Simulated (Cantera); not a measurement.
An adiabatic, constant-volume homogeneous reactor starts with C2H4 : O2 : N2 : H2O = 1 : 7.14 : 61.4 : 3.6 (molar parts), equivalence ratio 0.42, at 1475 K and 12.0 bar. Integrator tolerance rtol = 1e-08.

Model: GRI-Mech 3.0 (53 species, 325 reactions), integrated in Cantera. GRI-Mech 3.0 was tuned for natural gas; its chemistry of ethylene as a main component is partial and can be far from experiment. The pressure lies above the range GRI-Mech 3.0 was tuned for (to about 10 atm).

**Question.** What does this change do: 0.14 parts H2 added?

**Answer.** 
| quantity | before | after |
|---|---|---|
| time of steepest temperature rise | 13.4 µs | 12.1 µs |
| temperature at 0.400 s | 2080 K | 2093 K |
| equilibrium temperature | 2078 K | 2091 K |
| x(C2H4) at 0.400 s | <1e-12 (gas-phase equilibrium <1e-12) | <1e-12 (gas-phase equilibrium <1e-12) |
| x(O2) at 0.400 s | 0.0543 (gas-phase equilibrium 0.0539) | 0.0531 (gas-phase equilibrium 0.0528) |
| x(H2O) at 0.400 s | 0.0760 (gas-phase equilibrium 0.0760) | 0.0778 (gas-phase equilibrium 0.0778) |
| x(OH) at 0.400 s | 0.000915 (gas-phase equilibrium 0.000905) | 0.000975 (gas-phase equilibrium 0.000968) |
| x(H2O2) at 0.400 s | 1.74e-7 (gas-phase equilibrium 1.73e-7) | 1.84e-7 (gas-phase equilibrium 1.83e-7) |
| x(CH2CO) at 0.400 s | <1e-12 (gas-phase equilibrium <1e-12) | <1e-12 (gas-phase equilibrium <1e-12) |
